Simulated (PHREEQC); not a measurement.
PHREEQC input (ion-association model, phreeqc.dat):

```
SOLUTION 1
  temp 58
  units mol/kgw
  pH 7 charge
  S(6) 0.117
  Al 0.028
  Cl 0.07
  Fe(2) 0.035
  N(-3) 0.15
  C(4) 1 CO2(g) -3.5
END
```

Output:

```
Initial solution 1.

-----------------------------Solution composition------------------------------

	Elements           Molality       Moles

	Al                2.800e-02   2.800e-02
	C(4)              5.090e-06   5.090e-06  Equilibrium with CO2(g)
	Cl                7.000e-02   7.000e-02
	Fe(2)             3.500e-02   3.500e-02
	N(-3)             1.500e-01   1.500e-01
	S(6)              1.170e-01   1.170e-01

----------------------------Description of solution----------------------------

                                       pH  =   3.873      Charge balance
                                       pe  =   4.000
    Specific Conductance (µS/cm,  58°C)  = 31879
                        Density (g/cm³)  =   0.99819
                               Volume (L)  =   1.02100
                        Activity of water  =   0.994
                 Ionic strength (mol/kgw)  =   2.666e-01
                       Mass of water (kg)  =   1.000e+00
                 Total alkalinity (eq/kg)  =  -8.136e-14
                       Total CO2 (mol/kg)  =   5.090e-06
                       Temperature (°C)  =  58.00
                  Electrical balance (eq)  =  -1.150e-13
 Percent error, 100*(Cat-|An|)/(Cat+|An|)  =  -0.00
                               Iterations  =  19
                                  Total H  = 1.116138e+02
                                  Total O  = 5.597491e+01

----------------------------Distribution of species----------------------------

                                               Log       Log       Log    mole V
   Species          Molality    Activity  Molality  Activity     Gamma  cm³/mol

   H+              1.727e-04   1.341e-04    -3.763    -3.873    -0.110      0.00
   OH-             9.607e-10   6.421e-10    -9.017    -9.192    -0.175     -3.00
   H2O             5.551e+01   9.944e-01     1.744    -0.002     0.000     18.31
Al            2.800e-02
   AlSO4+          1.764e-02   1.226e-02    -1.753    -1.911    -0.158     (0)
   Al(SO4)2-       7.617e-03   5.294e-03    -2.118    -2.276    -0.158     (0)
   Al+3            2.166e-03   2.218e-04    -2.664    -3.654    -0.990    -42.64
   AlOH+2          4.646e-04   1.219e-04    -3.333    -3.914    -0.581    -27.94
   Al(OH)2+        1.061e-04   7.593e-05    -3.974    -4.120    -0.145     (0)
   AlHSO4+2        8.160e-07   2.214e-07    -6.088    -6.655    -0.566     (0)
   Al(OH)3         5.415e-07   5.757e-07    -6.266    -6.240     0.027     (0)
   Al(OH)4-        2.373e-08   1.649e-08    -7.625    -7.783    -0.158     (0)
C(4)          5.090e-06
   CO2             5.048e-06   5.367e-06    -5.297    -5.270     0.027     36.08
   HCO3-           2.865e-08   2.050e-08    -7.543    -7.688    -0.145     26.86
   FeHCO3+         1.404e-08   1.013e-08    -7.853    -7.994    -0.142     (0)
   (CO2)2          1.226e-12   1.304e-12   -11.911   -11.885     0.027     72.17
   FeCO3           1.211e-12   1.287e-12   -11.917   -11.890     0.027     (0)
   CO3-2           4.140e-14   1.086e-14   -13.383   -13.964    -0.581     -3.76
Cl            7.000e-02
   Cl-             6.955e-02   4.724e-02    -1.158    -1.326    -0.168     18.69
   FeCl+           4.465e-04   3.222e-04    -3.350    -3.492    -0.142     (0)
Fe(2)         3.500e-02
   Fe+2            1.760e-02   4.942e-03    -1.754    -2.306    -0.552    -19.61
   FeSO4           1.692e-02   1.799e-02    -1.772    -1.745     0.027     -4.50
   FeCl+           4.465e-04   3.222e-04    -3.350    -3.492    -0.142     (0)
   FeHSO4+         2.849e-05   2.056e-05    -4.545    -4.687    -0.142     (0)
   FeOH+           1.510e-07   1.067e-07    -6.821    -6.972    -0.151     (0)
   FeHCO3+         1.404e-08   1.013e-08    -7.853    -7.994    -0.142     (0)
   FeCO3           1.211e-12   1.287e-12   -11.917   -11.890     0.027     (0)
   Fe(OH)2         8.400e-14   8.931e-14   -13.076   -13.049     0.027     (0)
   Fe(OH)3-        4.662e-20   3.295e-20   -19.331   -19.482    -0.151     (0)
H(0)          1.780e-19
   H2              8.901e-20   9.464e-20   -19.051   -19.024     0.027     28.58
N(-3)         1.500e-01
   NH4+            1.321e-01   8.413e-02    -0.879    -1.075    -0.196     18.65
   NH4SO4-         1.786e-02   1.289e-02    -1.748    -1.890    -0.142     44.37
   NH3             2.718e-06   2.890e-06    -5.566    -5.539     0.027     24.83
O(0)          0.000e+00
   O2              0.000e+00   0.000e+00   -44.775   -44.748     0.027     32.29
S(6)          1.170e-01
   SO4-2           4.883e-02   1.189e-02    -1.311    -1.925    -0.613     18.53
   NH4SO4-         1.786e-02   1.289e-02    -1.748    -1.890    -0.142     44.37
   AlSO4+          1.764e-02   1.226e-02    -1.753    -1.911    -0.158     (0)
   FeSO4           1.692e-02   1.799e-02    -1.772    -1.745     0.027     -4.50
   Al(SO4)2-       7.617e-03   5.294e-03    -2.118    -2.276    -0.158     (0)
   HSO4-           4.795e-04   3.461e-04    -3.319    -3.461    -0.142     41.95
   FeHSO4+         2.849e-05   2.056e-05    -4.545    -4.687    -0.142     (0)
   AlHSO4+2        8.160e-07   2.214e-07    -6.088    -6.655    -0.566     (0)

------------------------------Saturation indices-------------------------------

  Phase               SI** log IAP   log K(331 K,   1 atm)

  Al(OH)3(a)       -0.91      7.96    8.86  Al(OH)3
  CO2(g)           -3.50     -5.27   -1.77  CO2	 Pressure   0.0 atm, phi 1.000
  Gibbsite          1.51      7.96    6.44  Al(OH)3
  H2(g)           -15.89    -19.02   -3.14  H2
  H2O(g)           -0.75     -0.00    0.75  H2O
  Melanterite      -2.36     -4.25   -1.89  FeSO4:7H2O
  NH3(g)           -6.73     -5.54    1.19  NH3
  O2(g)           -41.69    -44.75   -3.06  O2
  Siderite         -5.20    -16.27  -11.07  FeCO3

**For a gas, SI = log10(fugacity). Fugacity = pressure * phi / 1 atm.
  For ideal gases, phi = 1.
```

Precipitation was switched off in this run. Examples of supersaturated solids here: Gibbsite (slow to form). Others may be too. Species that the database lacks are ignored. Away from 25 °C the constants follow the database's enthalpies or fits; those with neither stay at their 25 °C values. Rows of some solids may be left out of the saturation table. The pe isn't typed and stays at its default of 4, so the indices of metals, sulfur and redox gases mean little. The printed conductance leaves out ions that have no diffusion coefficient in the database. Solids whose constants lack an enthalpy keep their 25 °C log K in the table.
